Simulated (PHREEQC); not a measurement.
Part of a PHREEQC output (ion-association model, wateq4f.dat) (species under 1e-09 mol/kgw left out):

```
Initial solution 1.

-----------------------------Solution composition------------------------------

	Elements           Molality       Moles

	Cl                1.780e-01   1.780e-01
	Mg                8.900e-02   8.900e-02
	Na                4.300e-03   4.300e-03

----------------------------Description of solution----------------------------

                                       pH  =  11.077      Charge balance
                                       pe  =   4.000
                        Activity of water  =   0.995
                 Ionic strength (mol/kgw)  =   2.637e-01
                       Mass of water (kg)  =   1.000e+00
                 Total alkalinity (eq/kg)  =   4.300e-03
                       Temperature (°C)  =   9.80
                  Electrical balance (eq)  =   1.052e-16
 Percent error, 100*(Cat-|An|)/(Cat+|An|)  =   0.00
                               Iterations  =   9
                                  Total H  = 1.110167e+02
                                  Total O  = 5.551052e+01

----------------------------Distribution of species----------------------------

                                               Log       Log       Log    mole V
   Species          Molality    Activity  Molality  Activity     Gamma  cm³/mol

   OH-             4.951e-04   3.416e-04    -3.305    -3.466    -0.161     (0)
   H2O             5.551e+01   9.954e-01     1.744    -0.002     0.000     18.02
Cl            1.780e-01
   Cl-             1.780e-01   1.239e-01    -0.750    -0.907    -0.157     (0)
Mg            8.900e-02
   Mg+2            8.520e-02   2.825e-02    -1.070    -1.549    -0.479     (0)
   MgOH+           3.805e-03   2.871e-03    -2.420    -2.542    -0.122     (0)
Na            4.300e-03
   Na+             4.300e-03   3.164e-03    -2.367    -2.500    -0.133     (0)

------------------------------Saturation indices-------------------------------

  Phase               SI** log IAP   log K(282 K,   1 atm)

  Brucite           2.69     20.60   17.91  Mg(OH)2
  H2(g)           -30.15    -33.23   -3.08  H2
  H2O(g)           -1.93     -0.00    1.92  H2O
  Halite           -4.95     -3.41    1.55  NaCl
  O2(g)           -28.32    -31.08   -2.76  O2

**For a gas, SI = log10(fugacity). Fugacity = pressure * phi / 1 atm.
  For ideal gases, phi = 1.
```

**Question.** What share of the Mg does its main species hold, and what mean charge does dissolved Mg carry?

**Answer.** Mg+2 holds 96 % of the Mg; over all its species the charge per Mg is 1.96.

This is a speciation only: nothing precipitates in the calculation. Examples of supersaturated solids here: Brucite. Others may be too. At this temperature some constants are extrapolated from 25 °C, and those without enthalpy data are left unchanged. Rows of some solids may be left out of the saturation table. The pe isn't typed and stays at its default of 4, so the indices of metals, sulfur and redox gases mean little. Solids whose constants lack an enthalpy keep their 25 °C log K in the table.
